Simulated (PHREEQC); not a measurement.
Part of a PHREEQC output (ion-association model, wateq4f.dat) (species under 1e-09 mol/kgw left out):

```
Initial solution 1.

-----------------------------Solution composition------------------------------

	Elements           Molality       Moles

	Cu(2)             4.700e-03   4.700e-03
	Fe(3)             4.000e-03   4.000e-03
	K                 4.000e-03   4.000e-03
	N(5)              1.200e-02   1.200e-02
	S(6)              4.700e-03   4.700e-03

----------------------------Description of solution----------------------------

                                       pH  =   3.145      Charge balance
                                       pe  =   4.000
                        Activity of water  =   1.000
                 Ionic strength (mol/kgw)  =   2.728e-02
                       Mass of water (kg)  =   1.000e+00
                 Total alkalinity (eq/kg)  =  -4.000e-03
                       Temperature (°C)  =  65.00
                  Electrical balance (eq)  =   3.528e-13
 Percent error, 100*(Cat-|An|)/(Cat+|An|)  =   0.00
                               Iterations  =  11
                                  Total H  = 1.110188e+02
                                  Total O  = 5.556618e+01

----------------------------Distribution of species----------------------------

                                               Log       Log       Log    mole V
   Species          Molality    Activity  Molality  Activity     Gamma  cm³/mol

   H+              8.235e-04   7.158e-04    -3.084    -3.145    -0.061      0.00
   H2O             5.551e+01   9.995e-01     1.744    -0.000     0.000     18.37
Cu(2)         4.700e-03
   Cu+2            3.886e-03   2.069e-03    -2.411    -2.684    -0.274     (0)
   CuSO4           8.140e-04   8.191e-04    -3.089    -3.087     0.003     (0)
   CuOH+           3.431e-08   2.889e-08    -7.465    -7.539    -0.075     (0)
   Cu2(OH)2+2      2.389e-08   1.212e-08    -7.622    -7.917    -0.295     (0)
Fe(3)         4.000e-03
   Fe(OH)2+        1.711e-03   1.455e-03    -2.767    -2.837    -0.070     (0)
   FeOH+2          1.594e-03   8.262e-04    -2.797    -3.083    -0.286     (0)
   FeSO4+          4.926e-04   4.179e-04    -3.307    -3.379    -0.071     (0)
   Fe2(OH)2+4      6.466e-05   4.278e-06    -4.189    -5.369    -1.179     (0)
   Fe+3            4.053e-05   1.149e-05    -4.392    -4.940    -0.547     (0)
   Fe(SO4)2-       1.890e-05   1.595e-05    -4.724    -4.797    -0.074     (0)
   Fe3(OH)4+5      3.497e-06   5.022e-08    -5.456    -7.299    -1.843     (0)
   FeHSO4+2        1.950e-06   9.890e-07    -5.710    -6.005    -0.295     (0)
   Fe(OH)3         1.210e-06   1.218e-06    -5.917    -5.914     0.003     (0)
K             4.000e-03
   K+              3.924e-03   3.294e-03    -2.406    -2.482    -0.076     (0)
   KSO4-           7.649e-05   6.508e-05    -4.116    -4.187    -0.070     (0)
N(5)          1.200e-02
   NO3-            1.200e-02   1.002e-02    -1.921    -1.999    -0.078     (0)
S(6)          4.700e-03
   SO4-2           2.940e-03   1.520e-03    -2.532    -2.818    -0.287     (0)
   CuSO4           8.140e-04   8.191e-04    -3.089    -3.087     0.003     (0)
   FeSO4+          4.926e-04   4.179e-04    -3.307    -3.379    -0.071     (0)
   HSO4-           3.371e-04   2.850e-04    -3.472    -3.545    -0.073     (0)
   KSO4-           7.649e-05   6.508e-05    -4.116    -4.187    -0.070     (0)
   Fe(SO4)2-       1.890e-05   1.595e-05    -4.724    -4.797    -0.074     (0)
   FeHSO4+2        1.950e-06   9.890e-07    -5.710    -6.005    -0.295     (0)

------------------------------Saturation indices-------------------------------

  Phase               SI** log IAP   log K(338 K,   1 atm)

  Antlerite        -6.58      1.71    8.29  Cu3(OH)4SO4
  Brochantite     -10.03      5.31   15.34  Cu4(OH)6SO4
  Chalcanthite     -2.99     -5.50   -2.52  CuSO4:5H2O
  Cu(OH)2          -3.71      3.61    7.32  Cu(OH)2
  Cu2(OH)3NO3      -5.67      2.07    7.74  Cu2(OH)3NO3
  CuOCuSO4        -10.34     -1.90    8.45  CuO:CuSO4
  CuSO4            -6.94     -5.50    1.44  CuSO4
  Fe(OH)3(a)       -0.40      4.50    4.89  Fe(OH)3
  Goethite          6.75      4.50   -2.26  FeOOH
  H2(g)           -14.29    -17.59   -3.30  H2
  H2O(g)           -0.60     -0.00    0.60  H2O
  Hematite         15.67      8.99   -6.68  Fe2O3
  Jarosite-K        7.85     -4.07  -11.92  KFe3(SO4)2(OH)6
  JarositeH         5.44     -4.73  -10.17  (H3O)Fe3(SO4)2(OH)6
  Langite          -8.04      5.31   13.36  Cu4(OH)6SO4:H2O
  Maghemite         2.61      8.99    6.39  Fe2O3
  O2(g)           -42.73    -45.81   -3.08  O2
  Tenorite         -2.69      3.61    6.30  CuO

**For a gas, SI = log10(fugacity). Fugacity = pressure * phi / 1 atm.
  For ideal gases, phi = 1.
```

Q: What share of the K does its main species hold, and what mean charge does dissolved K carry?

A: K+ holds 98 % of the K; over all its species the charge per K is 0.96.

Precipitation was switched off in this run. Saturation is exceeded, for instance for Jarosite-K, Hematite (slow to form); the values hold only as long as no solid forms. Constants without temperature data keep their 25 °C values here. Rows of some solids may be left out of the saturation table. The pe isn't typed and stays at its default of 4, so the indices of metals, sulfur and redox gases mean little. Solids whose constants lack an enthalpy keep their 25 °C log K in the table.
